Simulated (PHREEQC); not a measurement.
Dissolve 0.14 mol NaH2PO4, 0.036 mol NH3 and 0.027 mol NaCl per kg of water at 25 °C. It is in equilibrium with CO2 at log p = -2 (atm). Otherwise closed; pH follows from the charge balance.

The numbers come from PHREEQC with the ion-association model, phreeqc.dat.

Each row changes one thing in this solution. This is a speciation only: nothing precipitates in the calculation.

| case | pH | ionic strength (mol/kgw) | H2PO4- (mol/kgw) | HPO4-2 (mol/kgw) | NaHPO4- (mol/kgw) | HCO3- (mol/kgw) | SI of Halite (NaCl) |
|---|---|---|---|---|---|---|---|
| as made | 6.29 | 0.233 | 0.104 | 0.0326 | 0.00296 | 0.000393 | -4.21 |
| 0.0033 mol/kgw HBr added | 6.23 | 0.230 | 0.108 | 0.0296 | 0.00270 | 0.000347 | -4.20 |
| temperature from 25 to 30 °C | 6.27 | 0.233 | 0.104 | 0.0327 | 0.00294 | 0.000354 | -4.21 |
| 0.012 mol/kgw HCl added | 6.07 | 0.223 | 0.116 | 0.0217 | 0.00201 | 0.000237 | -4.04 |
| NH3 replaced by NH4HF2 at the same molality | 3.23 | 0.202 | 0.132 | 3.47e-5 | 3.33e-6 | 3.41e-7 | -4.19 |
| NH3 left out | 4.42 | 0.168 | 0.139 | 0.000546 | 5.63e-5 | 5.27e-6 | -4.17 |
| NaCl from 0.027 to 0.054 mol/kgw | 6.27 | 0.259 | 0.104 | 0.0323 | 0.00329 | 0.000382 | -3.85 |
